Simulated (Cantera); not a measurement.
A freely propagating, adiabatic, planar premixed flame of 7.75 % C2H6, 19.4 % O2, 72.9 % N2, equivalence ratio 1.4, unburnt at 475 K and 383 Torr; mixture-averaged transport, grid criteria slope 0.08 and curve 0.16, no radiation.

Detailed kinetics in Cantera: GRI-Mech 3.0 (53 species, 325 reactions). Burning velocities carry a grid error of a few per cent, more on coarse grids.

x: mole fraction of selected species; z is measured from the peak of heat release.

```
z (mm)  T (K)  u (m/s)   x C2H6      x O2     x H2O    x HO2   x H2O2      x NO
------  -----  -------  -------  --------  --------  -------  -------  --------
-2.11     475    0.736   0.0773     0.193   6.46e-5  2.13e-7  9.93e-8     <1e-8
-1.41     478    0.744   0.0769     0.192  0.000514  2.14e-6  9.84e-7     <1e-8
-1.06     491    0.769   0.0762     0.190   0.00227  1.19e-5  5.18e-6   2.70e-8
-0.704    580    0.923   0.0730     0.180    0.0126  9.69e-5  3.20e-5   2.91e-7
-0.352      ?     1.72        ?         ?         ?        ?        ?         ?
-0.176      ?     2.45        ?         ?         ?        ?        ?         ?
0        1788     3.13  0.00130    0.0420     0.130  7.26e-5  1.48e-6   2.00e-5
0.176    1964     3.45  9.23e-6    0.0155     0.147  8.51e-6  2.12e-7   3.57e-5
0.352    2023     3.55  6.01e-8   0.00544     0.153  1.32e-6  5.68e-8   5.26e-5
0.704    2049     3.58    <1e-8   0.00114     0.152  2.54e-7  3.16e-8   7.45e-5
1.41     2062     3.59    <1e-8  0.000546     0.151  1.49e-7  2.57e-8   9.05e-5
2.82     2077     3.62    <1e-8  0.000410     0.151  1.16e-7  2.09e-8   9.76e-5
5.63     2096     3.65    <1e-8  0.000268     0.153  7.91e-8  1.51e-8  0.000100
```

Complete the blanks.


- -0.352, T (K): 1035
- -0.352, x C2H6: 0.0485
- -0.352, x O2: 0.134
- -0.352, x H2O: 0.0576
- -0.352, x HO2: 0.000316
- -0.352, x H2O2: 7.96e-5
- -0.352, x NO: 4.35e-6
- -0.176, T (K): 1437
- -0.176, x C2H6: 0.0192
- -0.176, x O2: 0.0883
- -0.176, x H2O: 0.0954
- -0.176, x HO2: 0.000223
- -0.176, x H2O2: 2.85e-5
- -0.176, x NO: 1.03e-5
